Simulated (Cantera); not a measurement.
## Reactions in the system Cr-H-N-O

Source: NASA polynomial tables (part measured, part estimated), evaluated in Cantera. Values are per mole of reaction as written; species without (g) are pure solids or liquids, kept so even where they would boil at 1 bar.

3 H₂O(g) + 2 Cr₂N ⇌ 2 NH₃(g) + 4 Cr + O₃(g)

```json
[
 {"T (K)": "300", "ΔH° (kJ)": "1026.4", "ΔS° (J/K)": "22.5", "ΔG° (kJ)": "1019.6", "log10 K": "-177.53"},
 {"T (K)": "1025", "ΔH° (kJ)": "1014.1", "ΔS° (J/K)": "-1.1", "ΔG° (kJ)": "1015.3", "log10 K": "-51.74"},
 {"T (K)": "1075", "ΔH° (kJ)": "1013.7", "ΔS° (J/K)": "-1.5", "ΔG° (kJ)": "1015.3", "log10 K": "-49.33"},
 {"T (K)": "1125", "ΔH° (kJ)": "1013.3", "ΔS° (J/K)": "-1.9", "ΔG° (kJ)": "1015.4", "log10 K": "-47.15"},
 {"T (K)": "1175", "ΔH° (kJ)": "1013.0", "ΔS° (J/K)": "-2.2", "ΔG° (kJ)": "1015.5", "log10 K": "-45.14"},
 {"T (K)": "1225", "ΔH° (kJ)": "1012.7", "ΔS° (J/K)": "-2.4", "ΔG° (kJ)": "1015.6", "log10 K": "-43.31"},
 {"T (K)": "1275", "ΔH° (kJ)": "1012.4", "ΔS° (J/K)": "-2.6", "ΔG° (kJ)": "1015.8", "log10 K": "-41.61"},
 {"T (K)": "1325", "ΔH° (kJ)": "1012.3", "ΔS° (J/K)": "-2.7", "ΔG° (kJ)": "1015.9", "log10 K": "-40.05"},
 {"T (K)": "1375", "ΔH° (kJ)": "1012.2", "ΔS° (J/K)": "-2.8", "ΔG° (kJ)": "1016.0", "log10 K": "-38.60"},
 {"T (K)": "1425", "ΔH° (kJ)": "1012.2", "ΔS° (J/K)": "-2.8", "ΔG° (kJ)": "1016.2", "log10 K": "-37.25"},
 {"T (K)": "1475", "ΔH° (kJ)": "1012.3", "ΔS° (J/K)": "-2.7", "ΔG° (kJ)": "1016.3", "log10 K": "-35.99"}
]
```
